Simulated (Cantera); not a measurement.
Cantera run, input and output.

```python
import numpy as np
import cantera as ct

gas = ct.Solution("gri30.yaml")


def delay(T, t_max=10):
    gas.TPX = T, 4000000, {'C2H4': 1, 'O2': 5.66, 'N2': 21.3}
    reactor = ct.IdealGasReactor(gas, clone=False)
    net = ct.ReactorNet([reactor])
    net.rtol, net.atol = 1e-8, 1e-16
    while net.time < t_max:
        t_old, T_old = net.time, reactor.T
        net.step()
        if reactor.T > T + 400:  # ignition: a rise of 400 K
            return t_old + (T + 400 - T_old) / (reactor.T - T_old) * (net.time - t_old)
    return np.nan


taus = []
for T in [1000, 1075, 1150, 1225, 1300, 1375]:
    taus.append(delay(T))
    print(f"T0 = {T:6g} K   tau = {taus[-1]:.4e} s")
```

It prints:

```
T0 =   1000 K   tau = 9.4494e-03 s
T0 =   1075 K   tau = 7.0490e-03 s
T0 =   1150 K   tau = 2.4821e-03 s
T0 =   1225 K   tau = 6.6838e-04 s
T0 =   1300 K   tau = 1.6691e-04 s
T0 =   1375 K   tau = 4.4663e-05 s
```

Detailed kinetics in Cantera: GRI-Mech 3.0 (53 species, 325 reactions). GRI-Mech 3.0 was tuned for natural gas; its chemistry of ethylene as a main component is partial and can be far from experiment. The pressure lies above the range GRI-Mech 3.0 was tuned for (to about 10 atm).
